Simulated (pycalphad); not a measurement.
# Effect of Si content in Ti-Si-Fe

Source of the numbers: pycalphad with the COST 507 light-alloy database (1999); pressure 1 atm. The database dates from 1999; later assessments differ in places, in temperatures and in the compounds included. The system is extrapolated from its subsystems; higher-order compounds may be missing. Phase fractions are per mole of atoms.

| alloy | liquidus (°C) | first solid | solidus (°C) | phases at 552 °C |
|---|---|---|---|---|
| Ti-2.76Si-8.89Fe (at.%) | ? | bcc | ? | ? |
| Ti-5.51Si-8.89Fe (at.%) | 1363 | bcc | 1175 | hcp 0.61, SITI3 0.21, FETI 0.18 |
| Ti-8.27Si-8.89Fe (at.%) | 1272 | bcc | 1161 | hcp 0.50, SITI3 0.32, FETI 0.18 |
| Ti-11.02Si-8.89Fe (at.%) | 1347 | SI3TI5 | 1145 | SITI3 0.43, hcp 0.39, FETI 0.18 |

Problem. Fill in the missing entries.

Solution. 
- Ti-2.76Si-8.89Fe (at.%), liquidus (°C): 1438
- Ti-2.76Si-8.89Fe (at.%), solidus (°C): 1208
- Ti-2.76Si-8.89Fe (at.%), phases at 552 °C: hcp 0.72, FETI 0.18, SITI3 0.10

Database names, with the compositions (at.%) that they take in these runs: SI3TI5: Ti 63 Si 36; SITI3: Ti 75 Si 25; FETI: Ti 50 Fe 50.
